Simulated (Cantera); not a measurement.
An isothermal, constant-pressure homogeneous reactor starts with C2H4 : O2 : N2 = 0.015 : 0.007 : 1 (molar parts), equivalence ratio 6.4, at 1475 K and 825 Torr. Integrator tolerance rtol = 1e-08.

Detailed kinetics in Cantera: GRI-Mech 3.0 (53 species, 325 reactions). GRI-Mech 3.0 was tuned for natural gas; its chemistry of ethylene as a main component is partial and can be far from experiment. GRI-Mech 3.0 stops at C3 and has no aromatics, soot or wall deposition, so with more carbon than oxygen in the feed, carbon stays in small species such as C2H2 where larger ones or solid carbon would form.

```json
[
 {"quantity": "x(C2H4) at 1.00 s", "before": "5.14e-5 (gas-phase equilibrium 6.90e-6)", "after": "0.00104 (gas-phase equilibrium 0.000443)"},
 {"quantity": "x(O2) at 1.00 s", "before": "2.94e-9 (gas-phase equilibrium <1e-12)", "after": "<1e-12 (gas-phase equilibrium <1e-12)"},
 {"quantity": "x(HCN) at 1.00 s", "before": "3.83e-6 (gas-phase equilibrium 0.0136)", "after": "1.20e-6 (gas-phase equilibrium 0.0609)"},
 {"quantity": "x(CO) at 1.00 s", "before": "0.00853 (gas-phase equilibrium 0.0134)", "after": "0.0101 (gas-phase equilibrium 0.0123)"},
 {"quantity": "x(N2O) at 1.00 s", "before": "<1e-12 (gas-phase equilibrium <1e-12)", "after": "<1e-12 (gas-phase equilibrium <1e-12)"},
 {"quantity": "x(CH4) at 1.00 s", "before": "0.00117 (gas-phase equilibrium 0.000106)", "after": "0.00413 (gas-phase equilibrium 0.00241)"},
 {"quantity": "x(H) at 1.00 s", "before": "1.48e-6 (gas-phase equilibrium 1.80e-6)", "after": "2.86e-6 (gas-phase equilibrium 3.03e-6)"}
]
```

What was changed between the two runs?
A. C2H4 0.015 to 0.065 parts
B. temperature 1475 to 1348 K
C. N2 1 to 5.5 parts
D. O2 0.007 to 0.025 parts

A, C2H4 0.015 to 0.065 parts
